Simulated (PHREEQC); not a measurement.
Predominance of As at 40 °C: total As 3e-05 mol/kgw, in an inert sodium salt; pH is set by adding NaOH or an inert acid, and the ionic strength runs from 0.10 to 0.56 mol/kgw over the map. No CO2 enters from the air. The second axis is pe, inside the stability field of water, with full redox equilibrium. The run lets Arsenolite, As_native precipitate or redissolve, and no other solid.  Each point names the form that holds most of the As.

Computed with PHREEQC (ion-association model, wateq4f.dat).

### Question
Which form predominates at each of these points? (1) pH 4, pe 11 (Eh 0.68 V); (2) pH 1, pe 11 (Eh 0.68 V); (3) pH 3, pe 2 (Eh 0.12 V); (4) pH 9, pe 3.5 (Eh 0.22 V); (5) pH 9, pe -1 (Eh -0.06 V).

### Answer
(1) H2AsO4-; (2) H3AsO4 (aq); (3) H3AsO3 (aq); (4) HAsO4-2; (5) HAsO4-2.

Phases and species missing from the database can't appear, and slow reactions may keep a real system off this map. Constants without temperature data keep their 25 °C values here.
